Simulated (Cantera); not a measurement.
What does this Cantera script print?

```python
import numpy as np
import cantera as ct

gas_names = """
    NH3 O3 H2O2
""".split()
cond_names = """
    ZrO2(a) ZrO2(b) ZrO2(L) ZrN(s) ZrN(L)
""".split()


# ... load() reads the species with a 1 bar reference pressure and builds the phases ...
species = {s.name: s for s in load("nasa_gas.yaml", gas_names) + load("nasa_condensed.yaml", cond_names)}
# Each term lists the table entries of one substance; the one whose range holds T is used.
reactions = {
    '6 ZrO2 + 6 NH3(g) + 2 O3(g) = 9 H2O2(g) + 6 ZrN':
        [(-6, ['ZrO2(a)', 'ZrO2(b)', 'ZrO2(L)']), (-6, ['NH3']), (-2, ['O3']), (9, ['H2O2']), (6, ['ZrN(s)', 'ZrN(L)'])],
}


def pick(names, T):
    return next(species[n] for n in names if species[n].thermo.min_temp <= T <= species[n].thermo.max_temp)


results = []
for label, terms in reactions.items():
    print(label)
    print("     T/K   dH/kJ  dS/(J/K)   dG/kJ   log10 K")
    for T in [300, 2125, 2175, 2225, 2275, 2325]:
        used = [(nu, pick(names, T)) for nu, names in terms]
        dH = sum(nu * s.thermo.h(T) for nu, s in used) / 1e6
        dS = sum(nu * s.thermo.s(T) for nu, s in used) / 1e3
        dG = dH - T * dS / 1e3
        logK = -dG * 1e6 / (ct.gas_constant * T * np.log(10))
        results.append((label, T, dH, dS, dG, logK, [s.name for _, s in used]))
        print(f"{T:8g} {dH:8.1f} {dS:8.1f} {dG:8.1f} {logK:8.2f}")
```

Output:

```
6 ZrO2 + 6 NH3(g) + 2 O3(g) = 9 H2O2(g) + 6 ZrN
     T/K   dH/kJ  dS/(J/K)   dG/kJ   log10 K
     300   3158.6    407.3   3036.4  -528.67
    2125   3102.0    353.4   2351.1   -57.79
    2175   3102.6    353.6   2333.4   -56.04
    2225   3103.1    353.9   2315.7   -54.36
    2275   3103.6    354.1   2298.0   -52.76
    2325   3104.2    354.4   2280.3   -51.23
```

Source: NASA polynomial tables (part measured, part estimated), evaluated in Cantera. ZrN: taken at fixed stoichiometry. Condensed species are held in their standard states even where they would react or evaporate.
